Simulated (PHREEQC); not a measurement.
Make-up at 20 °C: 26 mmol/kgw H3AsO4, 91 mmol/kgw NaOH and 0.039 mmol/kgw CuSO4. It is in equilibrium with CO2 at log p = 0 (atm). Otherwise closed; pH follows from the charge balance.

All values are PHREEQC results (ion-association model, wateq4f.dat), not measurements.

This is a speciation only: nothing precipitates in the calculation.

### Question
What pH does the model give?

### Answer
pH 6.44.

### Question
In which forms is S present?

### Answer
SO4-2 86 %, NaSO4- 14 % of the S.

Examples of supersaturated solids here: Cu3(AsO4)2:6w, Malachite. Others may be too. Species that the database lacks are ignored. The database has no arsenate complexes of Cu.
